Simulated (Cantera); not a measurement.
Input: 1 mol CHF3, 0.21 mol HCl, 11 mol H2, held at 2298.15 K and 13.5 Torr.

Cantera equilibrium calculation (NASA polynomials, part measured and part estimated; ideal gas, pure solids and liquids). Candidate condensed phases: C, C6H6, C7H8, C8H18; 118 gas species. Rates play no part.

Base state: H2 0.702, HF 0.220, H 0.0598, HCl 0.0145, C2H2 (acetylene) 0.00300, Cl 0.000892, F 2.22e-5, C2H 1.15e-5 (mole fractions); condensed: C(graphite).

Problem. What changes in the equilibrium state with this change: H2 from 11 to 0.11 mol?

Solution. 
| species | before | after |
|---|---|---|
| HF | 0.220 | 0.580 |
| CF2 | 4.65e-9 | 0.153 |
| F | 2.22e-5 | 0.127 |
| H2 | 0.702 | 1.48e-7 |
| CF4 | <1e-9 | 0.0472 |
| H | 0.0598 | 2.75e-5 |
| Cl | 0.000892 | 0.0845 |
| HCl | 0.0145 | 0.000632 |
| CF3 | <1e-9 | 0.00461 |
| C2H2 (acetylene) | 0.00300 | <1e-9 |
| C(graphite), mol | 0.917 | 0.490 |
Gases not in the tables: C2F6 and larger saturated fluorocarbons.

Problem. What changes in the equilibrium state with this change: HCl from 0.21 to 0.47 mol?

Solution. 
```tsv
species	before	after
H2	0.702	0.688
HF	0.220	0.216
H	0.0598	0.0593
HCl	0.0145	0.0318
Cl	0.000892	0.00198
C2H2 (acetylene)	0.00300	0.00295
F	2.22e-5	2.19e-5
C2H	1.15e-5	1.14e-5
C(graphite), mol	0.917	0.917
```

Problem. What changes in the equilibrium state with this change: pressure from 13.5 Torr to 1.28 Torr?

Solution. 
| species | before | after |
|---|---|---|
| H2 | 0.702 | 0.597 |
| HF | 0.220 | 0.206 |
| H | 0.0598 | 0.180 |
| HCl | 0.0145 | 0.0119 |
| F | 2.22e-5 | 7.33e-5 |
| C2H | 1.15e-5 | 3.46e-5 |
| C(graphite), mol | 0.917 | 0.924 |
